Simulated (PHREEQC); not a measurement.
PHREEQC input (ion-association model, phreeqc.dat):

```
SOLUTION 1
  temp 25
  units mol/kgw
  pH 7 charge
  Br 0.22
END
```

Output (species under 1e-10 mol/kgw left out):

```
Initial solution 1.

-----------------------------Solution composition------------------------------

	Elements           Molality       Moles

	Br                2.200e-01   2.200e-01

----------------------------Description of solution----------------------------

                                       pH  =   0.758      Charge balance
                                       pe  =   4.000
    Specific Conductance (µS/cm,  25°C)  = 73088
                        Density (g/cm³)  =   1.00927
                               Volume (L)  =   1.00845
                        Activity of water  =   0.993
                 Ionic strength (mol/kgw)  =   2.200e-01
                       Mass of water (kg)  =   1.000e+00
                 Total alkalinity (eq/kg)  =  -2.200e-01
                       Temperature (°C)  =  25.00
                  Electrical balance (eq)  =   5.880e-17
 Percent error, 100*(Cat-|An|)/(Cat+|An|)  =   0.00
                               Iterations  =   8
                                  Total H  = 1.112324e+02
                                  Total O  = 5.550622e+01

----------------------------Distribution of species----------------------------

                                               Log       Log       Log    mole V
   Species          Molality    Activity  Molality  Activity     Gamma  cm³/mol

   H+              2.200e-01   1.747e-01    -0.658    -0.758    -0.100      0.00
   H2O             5.551e+01   9.925e-01     1.744    -0.003     0.000     18.07
Br            2.200e-01
   Br-             2.200e-01   1.509e-01    -0.658    -0.821    -0.164     24.95

------------------------------Saturation indices-------------------------------

  Phase               SI** log IAP   log K(298 K,   1 atm)

  H2(g)            -9.56    -12.67   -3.10  H2
  H2O(g)           -1.51     -0.00    1.50  H2O
  O2(g)           -64.16    -67.06   -2.89  O2

**For a gas, SI = log10(fugacity). Fugacity = pressure * phi / 1 atm.
  For ideal gases, phi = 1.
```

No solid was allowed to form. Rows of some solids may be left out of the saturation table. The pe isn't typed and stays at its default of 4, so the indices of metals, sulfur and redox gases mean little.
